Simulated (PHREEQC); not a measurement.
## Silver or lead bath (model solution)

Make-up at 20 °C: 0.0003 mol/kgw PbCl2, 3.2e-05 mol/kgw HNO3 and 0.00064 mol/kgw Cu(NO3)2. Closed to the air; pH follows from the charge balance.

All values are PHREEQC results (ion-association model, wateq4f.dat), not measurements.

Each row changes one thing in this solution. This is a speciation only: nothing precipitates in the calculation.

```csv
case,pH,Pb+2 (mol/kgw),PbCl+ (mol/kgw),PbNO3+ (mol/kgw),PbOH+ (mol/kgw),SI of Pb(OH)2 (Pb(OH)2),SI of Cotunnite (PbCl2)
as made,4.51,0.000291,4.81e-6,4.45e-6,1.55e-7,-2.94,-5.30
diluted 100-fold with water,6.08,2.93e-6,6.02e-10,5.55e-10,6.76e-8,-1.71,-11.15
temperature from 20 to 65 °C,4.50,0.000283,1.23e-5,4.26e-6,1.46e-7,-1.59,-5.90
temperature from 20 to 30 °C,4.51,0.000289,6.09e-6,4.42e-6,1.54e-7,-2.60,-5.44
Cu(NO3)2 left out,4.51,0.000294,5.36e-6,1.21e-7,1.66e-7,-2.90,-5.23
temperature from 20 to 45 °C,4.51,0.000287,8.42e-6,4.35e-6,1.52e-7,-2.13,-5.65
temperature from 20 to 75 °C,4.49,0.000281,1.45e-5,4.20e-6,1.40e-7,-1.36,-6.01
```

Species that the database lacks are ignored. Away from 25 °C the constants follow the database's enthalpies or fits; those with neither stay at their 25 °C values.
